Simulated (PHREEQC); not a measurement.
Predominance of Ag at 25 °C: total Ag 1e-08 mol/kgw, F 0.0076, Cl 0.033, in an inert sodium salt; pH is set by adding NaOH or an inert acid, and the ionic strength runs from 0.12 to 0.27 mol/kgw over the map. No CO2 enters from the air. The second axis is pe, inside the stability field of water, with full redox equilibrium. Solids allowed: Cerargyrite, Ag2O, AgMetal. Others were left out.  Each point names the form that holds most of the Ag.

The numbers come from PHREEQC with the ion-association model, wateq4f.dat.

**Question.** Which form predominates at each of these points? (1) pH 8, pe -1 (Eh -0.06 V); (2) pH 5, pe 14 (Eh 0.83 V); (3) pH 4, pe 9.5 (Eh 0.56 V); (4) pH 4, pe -2.5 (Eh -0.15 V).

**Answer.** (1) AgMetal (solid); (2) AgCl2-; (3) AgCl2-; (4) AgMetal (solid).

Phases and species missing from the database can't appear, and slow reactions may keep a real system off this map.  Bromine and chlorine redox is not in the database.
